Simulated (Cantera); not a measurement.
What does this Cantera script print?

```python
import numpy as np
import cantera as ct

gas = ct.Solution("gri30.yaml")
gas.TPX = 2425, 1333, {'CH4': 0.03, 'H2': 1, 'CO2': 0.0034}
reactor = ct.IdealGasConstPressureReactor(gas, energy="off", clone=False)
net = ct.ReactorNet([reactor])
net.rtol, net.atol = 1e-08, 1e-18
show = ['CH4', 'H2', 'CO2', 'H2O2', 'CH2O', 'C2H4']
times = np.geomspace(2e-06, 100, 13)

steps = ct.SolutionArray(gas, extra=["t"])
rows = []
print(f"{'t/s':>10s}{'T/K':>9s}{'P/Pa':>11s}" + "".join(f"{s:>11s}" for s in show))
for t in times:
    while net.time < t:
        t_next = net.step()
        steps.append(gas.state, t=t_next)
    rows.append([np.interp(t, steps.t, y) for y in (steps.T, steps.P, *steps(*show).X.T)])
    print(f"{t:10.3e}{rows[-1][0]:9.1f}{rows[-1][1]:11.4g}" + "".join(f"{x:11.3e}" for x in rows[-1][2:]))
rate = np.gradient(steps.T, steps.t)
print("integrator steps:", len(steps.t))
if steps.T.max() > steps.T[0] + 200:
    print(f"time of steepest temperature rise: {steps.t[rate.argmax()]:.4e} s")
gas.TPX = 2425, 1333, {'CH4': 0.03, 'H2': 1, 'CO2': 0.0034}
gas.equilibrate("TP")
print(f"equilibrium (TP): T = {gas.T:.1f} K  " + "  ".join(f"{s} {gas[s].X[0]:.3e}" for s in show))
```

It prints:

```
       t/s      T/K       P/Pa        CH4         H2        CO2       H2O2       CH2O       C2H4
 2.000e-06   2425.0       1333  2.901e-02  9.677e-01  3.290e-03  2.377e-19  1.155e-13  7.666e-12
 8.762e-06   2425.0       1333  2.893e-02  9.676e-01  3.290e-03  2.000e-17  1.151e-11  6.090e-10
 3.839e-05   2425.0       1333  2.866e-02  9.671e-01  3.287e-03  4.819e-16  9.590e-10  7.820e-08
 1.682e-04   2425.0       1333  2.757e-02  9.651e-01  3.248e-03  3.254e-15  4.963e-08  5.875e-06
 7.368e-04   2425.0       1333  2.293e-02  9.572e-01  2.655e-03  8.392e-15  3.060e-07  1.139e-04
 3.228e-03   2425.0       1333  7.679e-03  9.487e-01  2.020e-04  1.946e-14  2.437e-07  6.306e-05
 1.414e-02   2425.0       1333  6.898e-04  9.422e-01  1.650e-06  2.184e-14  3.699e-08  2.213e-06
 6.196e-02   2425.0       1333  1.361e-04  9.264e-01  6.457e-07  2.562e-15  3.983e-09  6.708e-07
 2.714e-01   2425.0       1333  5.789e-06  8.889e-01  6.173e-12  4.133e-25  5.537e-11  2.528e-07
 1.189e+00   2425.0       1333  2.236e-06  8.435e-01  1.823e-12  6.684e-26  2.794e-11  1.285e-07
 5.210e+00   2425.0       1333  2.086e-06  8.394e-01  1.705e-12  6.118e-26  2.652e-11  1.220e-07
 2.283e+01   2425.0       1333  2.086e-06  8.394e-01  1.705e-12  6.118e-26  2.652e-11  1.220e-07
 1.000e+02   2425.0       1333  2.086e-06  8.394e-01  1.705e-12  6.118e-26  2.652e-11  1.220e-07
integrator steps: 1767
equilibrium (TP): T = 2425.0 K  CH4 2.105e-06  H2 8.394e-01  CO2 1.720e-12  H2O2 6.227e-26  CH2O 2.652e-11  C2H4 1.220e-07
```

Detailed kinetics in Cantera: GRI-Mech 3.0 (53 species, 325 reactions). GRI-Mech 3.0 stops at C3 and has no aromatics, soot or wall deposition, so with more carbon than oxygen in the feed, carbon stays in small species such as C2H2 where larger ones or solid carbon would form. Radical loss at walls, strong at low pressure, is not modelled.
